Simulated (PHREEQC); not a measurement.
PHREEQC input (ion-association model, phreeqc.dat):

```
SOLUTION 1
  temp 25
  units mmol/kgw
  pH 7 charge
  P 2.8
  K 2.8
  Na 0.046
END
```

Output (species under 1e-12 mol/kgw left out):

```
Initial solution 1.

-----------------------------Solution composition------------------------------

	Elements           Molality       Moles

	K                 2.800e-03   2.800e-03
	Na                4.600e-05   4.600e-05
	P                 2.800e-03   2.800e-03

----------------------------Description of solution----------------------------

                                       pH  =   5.404      Charge balance
                                       pe  =   4.000
    Specific Conductance (µS/cm,  25°C)  = 290
                        Density (g/cm³)  =   0.99731
                               Volume (L)  =   1.00308
                        Activity of water  =   1.000
                 Ionic strength (mol/kgw)  =   2.901e-03
                       Mass of water (kg)  =   1.000e+00
                 Total alkalinity (eq/kg)  =   4.600e-05
                       Temperature (°C)  =  25.00
                  Electrical balance (eq)  =  -2.835e-11
 Percent error, 100*(Cat-|An|)/(Cat+|An|)  =  -0.00
                               Iterations  =   8
                                  Total H  = 1.110180e+02
                                  Total O  = 5.551742e+01

----------------------------Distribution of species----------------------------

                                               Log       Log       Log    mole V
   Species          Molality    Activity  Molality  Activity     Gamma  cm³/mol

   H+              4.169e-06   3.948e-06    -5.380    -5.404    -0.024      0.00
   OH-             2.721e-09   2.564e-09    -8.565    -8.591    -0.026     -4.08
   H2O             5.551e+01   9.999e-01     1.744    -0.000     0.000     18.07
K             2.800e-03
   K+              2.800e-03   2.638e-03    -2.553    -2.579    -0.026      9.03
   KHPO4-          2.222e-07   2.097e-07    -6.653    -6.678    -0.025     38.13
Na            4.600e-05
   Na+             4.600e-05   4.338e-05    -4.337    -4.363    -0.025     -1.45
   NaHPO4-         3.654e-09   3.449e-09    -8.437    -8.462    -0.025     33.64
P             2.800e-03
   H2PO4-          2.747e-03   2.593e-03    -2.561    -2.586    -0.025     33.23
   HPO4-2          5.145e-05   4.078e-05    -4.289    -4.390    -0.101      6.79
   H3PO4           1.506e-06   1.507e-06    -5.822    -5.822     0.000     47.41
   KHPO4-          2.222e-07   2.097e-07    -6.653    -6.678    -0.025     38.13
   NaHPO4-         3.654e-09   3.449e-09    -8.437    -8.462    -0.025     33.64
   PO4-3           7.924e-12   4.656e-12   -11.101   -11.332    -0.231    -23.05

------------------------------Saturation indices-------------------------------

  Phase               SI** log IAP   log K(298 K,   1 atm)

  H2(g)           -18.86    -21.96   -3.10  H2
  H2O(g)           -1.50     -0.00    1.50  H2O
  O2(g)           -45.57    -48.47   -2.89  O2

**For a gas, SI = log10(fugacity). Fugacity = pressure * phi / 1 atm.
  For ideal gases, phi = 1.
```

No solid was allowed to form. Species that the database lacks are ignored. Rows of some solids may be left out of the saturation table. The pe isn't typed and stays at its default of 4, so the indices of metals, sulfur and redox gases mean little.
